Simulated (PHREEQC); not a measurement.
Dissolve 0.0043 mol/kgw CuSO4, 0.00037 mol/kgw HNO3 and 0.00019 mol/kgw Sr(NO3)2 at 25 °C. Closed to the air; pH follows from the charge balance.

Computed with PHREEQC (ion-association model, wateq4f.dat).

**Question.** Give the saturation index SI = log(IAP/K) of Chalcanthite (CuSO4:5H2O), Tenorite (CuO), Cu(OH)2 (Cu(OH)2), Antlerite (Cu3(OH)4SO4), Celestite (SrSO4), before anything precipitates. Which could form?

**Answer.** Chalcanthite -2.71; Tenorite -3.17; Cu(OH)2 -4.19; Antlerite -4.75; Celestite -0.07. All of them are undersaturated. (pH 3.56.)
